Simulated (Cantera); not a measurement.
Mixture: C₂H₄ : O₂ : N₂ = 1 : 1.76 : 4.76 (molar parts), equivalence ratio 1.7, at 9.87 atm, adiabatic and at constant pressure. Ignition delay is the time to a rise of 400 K.

Detailed kinetics in Cantera: GRI-Mech 3.0 (53 species, 325 reactions). GRI-Mech 3.0 was tuned for natural gas; its chemistry of ethylene as a main component is partial and can be far from experiment.

What does this change do: pressure from 9.87 atm to 13.8 atm?


```csv
quantity,before,after
delay at 1150 K,2.72 ms,2.52 ms
delay at 1250 K,0.246 ms,0.264 ms
delay at 1350 K,31.7 µs,33.7 µs
delay at 1450 K,7.25 µs,6.91 µs
delay at 1550 K,3.11 µs,2.60 µs
apparent activation energy between 1500 and 1600 K,130 kJ/mol,150 kJ/mol
```
The pressure lies above the range GRI-Mech 3.0 was tuned for (to about 10 atm).

What does this change do: pressure from 9.87 atm to 0.987 atm?


```csv
quantity,before,after
delay at 1150 K,2.72 ms,1.79 ms
delay at 1250 K,0.246 ms,0.180 ms
delay at 1350 K,31.7 µs,57.5 µs
delay at 1450 K,7.25 µs,30.4 µs
delay at 1550 K,3.11 µs,19.3 µs
apparent activation energy between 1500 and 1600 K,130 kJ/mol,79 kJ/mol
```
Where the delays flatten at high temperature, the 400 K rule measures the pace of heat release, not the induction time.

What does this change do: pressure from 9.87 atm to 1.48 atm?


```csv
quantity,before,after
delay at 1150 K,2.72 ms,2.02 ms
delay at 1250 K,0.246 ms,0.175 ms
delay at 1350 K,31.7 µs,44.3 µs
delay at 1450 K,7.25 µs,21.7 µs
delay at 1550 K,3.11 µs,13.4 µs
apparent activation energy between 1500 and 1600 K,130 kJ/mol,83 kJ/mol
```
Where the delays flatten at high temperature, the 400 K rule measures the pace of heat release, not the induction time.
